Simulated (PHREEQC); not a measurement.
Part of a PHREEQC output (ion-association model, phreeqc.dat) (species under 1e-09 mol/kgw left out):

```
Initial solution 1.

-----------------------------Solution composition------------------------------

	Elements           Molality       Moles

	K                 6.300e-03   6.300e-03
	N(5)              2.000e+00   2.000e+00
	P                 2.100e-03   2.100e-03

----------------------------Description of solution----------------------------

                                       pH  =  -0.160      Charge balance
                                       pe  =   4.000
    Specific Conductance (µS/cm,  25°C)  = 445629
                        Density (g/cm³)  =   1.05765
                               Volume (L)  =   1.06507
                        Activity of water  =   0.932
                 Ionic strength (mol/kgw)  =   2.000e+00
                       Mass of water (kg)  =   1.000e+00
                 Total alkalinity (eq/kg)  =  -1.996e+00
                       Temperature (°C)  =  25.00
                  Electrical balance (eq)  =  -7.246e-16
 Percent error, 100*(Cat-|An|)/(Cat+|An|)  =  -0.00
                               Iterations  =  13
                                  Total H  = 1.130124e+02
                                  Total O  = 6.151462e+01

----------------------------Distribution of species----------------------------

                                               Log       Log       Log    mole V
   Species          Molality    Activity  Molality  Activity     Gamma  cm³/mol

   H+              1.994e+00   1.447e+00     0.300     0.160    -0.139      0.00
   H2O             5.551e+01   9.320e-01     1.744    -0.031     0.000     18.07
K             6.300e-03
   K+              6.300e-03   3.586e-03    -2.201    -2.445    -0.245     10.33
N(5)          2.000e+00
   NO3-            2.000e+00   9.993e-01     0.301    -0.000    -0.301     30.97
P             2.100e-03
   H3PO4           2.075e-03   3.289e-03    -2.683    -2.483     0.200     47.41
   H2PO4-          2.479e-05   1.544e-05    -4.606    -4.811    -0.206     36.78

------------------------------Saturation indices-------------------------------

  Phase               SI** log IAP   log K(298 K,   1 atm)

  H2(g)            -7.73    -10.83   -3.10  H2
  H2O(g)           -1.53     -0.03    1.50  H2O
  O2(g)           -67.89    -70.78   -2.89  O2

**For a gas, SI = log10(fugacity). Fugacity = pressure * phi / 1 atm.
  For ideal gases, phi = 1.
```

**Question.** What share of the P does its main species hold, and what mean charge does dissolved P carry?

**Answer.** H3PO4 holds 99 % of the P; over all its species the charge per P is -0.01.

No solid was allowed to form. The ionic strength is past about 0.7 mol/kgw, beyond the range of this activity model, so the values are rough. Species that the database lacks are ignored. Rows of some solids may be left out of the saturation table. The pe isn't typed and stays at its default of 4, so the indices of metals, sulfur and redox gases mean little.
